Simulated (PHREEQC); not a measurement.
Predominance of As at 25 °C: total As 0.0002 mol/kgw, in an inert sodium salt; pH is set by adding NaOH or an inert acid, and the ionic strength runs from 0.0016 to 0.14 mol/kgw over the map. No CO2 enters from the air. The second axis is pe, inside the stability field of water, with full redox equilibrium. Solids allowed: Arsenolite, As_native. Others were left out.  Each point names the form that holds most of the As.

Equilibrium calculation in PHREEQC: ion-association model, wateq4f.dat.

Question: At pe = -8.5, how does the predominant form change with pH (grid from 9 to 13, step 1)?

Answer: As_native (solid) at pH 9 to 10; H2AsO3- at pH 11; AsO4-3 at pH 12 to 13.

Question: At pe = 0.5, how does the predominant form change with pH (grid from 1 to 13, step 1)?

Answer: As_native (solid) at pH 1 to 2; H3AsO3 (aq) at pH 3 to 6; H2AsO4- at pH 7; HAsO4-2 at pH 8 to 11; AsO4-3 at pH 12 to 13.

Phases and species missing from the database can't appear, and slow reactions may keep a real system off this map.
